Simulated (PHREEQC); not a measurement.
# Leach liquor: speciation

Consider water at 10 °C with 0.056 mol HCl, 0.00077 mol Li2SO4 and 0.016 mol MgSO4 per kg of water. Closed to the air; pH follows from the charge balance.

Computed with PHREEQC (Pitzer model, pitzer.dat).

Give the saturation index SI = log(IAP/K) of Kieserite (MgSO4:H2O), Hexahydrite (MgSO4:6H2O), Epsomite (MgSO4:7H2O), before anything precipitates. Which could form?

Kieserite -4.80; Hexahydrite -3.32; Epsomite -2.88. All of them are undersaturated. (pH 1.41.)

Constants without temperature data keep their 25 °C values here.
